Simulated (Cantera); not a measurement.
A closed system holds: 1 mol SiCl₄, 0.14 mol C₂H₄, 1.3 mol H₂.

Equilibrium computed with Cantera from the NASA thermochemical tables; the gas is ideal and each condensed phase is pure. Candidate condensed phases: C, C₆H₆, C₇H₈, C₈H₁₈, Si, SiC; 109 gas species. The tables' values for SiCl₃ are old estimates. Rates play no part.

Stable condensed phases, one row left out:

```
T in °C \ P in Pa
            100    200    400    790   1600   3200   6300  13000  25000  50000 100000
   2050       A      A      A      A      A      A      A      A      A      A      A
   1900       A      A      A      A      A      A      A      A      A      A      A
   1750       B      B      B      B      B      B      B      B      B      B      B
   1600       B      B      B      B      B      B      B      B      B      B      B
   1450       B      B      B      B      B      B      B      B      B      B      B
   1300       C      C      C      C      C      C      C      C      C      C      C
   1150       C      C      C      C      C      C      C      C      C      C      B
   1000       C      C      C      C      C      C      C      B      B      B      B
    700       B      B      B      B      B      B      B      B      B      B      B
```

A: C; B: C + SiC; C: SiC.

Question: Give the row for 850 °C.

Answer: 100: SiC; 200: SiC; 400: SiC; 790: SiC; 1600: C + SiC; 3200: C + SiC; 6300: C + SiC; 13000: C + SiC; 25000: C + SiC; 50000: C + SiC; 100000: C + SiC.
